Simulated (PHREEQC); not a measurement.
A solution holds 0.023 mol/kgw MgSO4, at 25 °C. Closed to the air; pH follows from the charge balance.

Model: Pitzer model, pitzer.dat, run in PHREEQC.

```json
[
 {"quantity": "pH", "before": "6.93", "after": "10.26"},
 {"quantity": "HSO4- (mol/kgw)", "before": "9.77e-8", "after": "4.58e-11"}
]
```

Question: Name the change that produced these shifts.
(A) diluted 100-fold with water
(B) MgSO4 from 0.023 to 0.0207 mol/kgw
(C) 0.00053 mol/kgw KOH added
(D) 0.0096 mol/kgw CO2 added
(E) MgSO4 replaced by K2SO4 at the same molality

Answer: C, 0.00053 mol/kgw KOH added

Precipitation was switched off in this run. Some of these states are supersaturated (in Brucite, for instance).
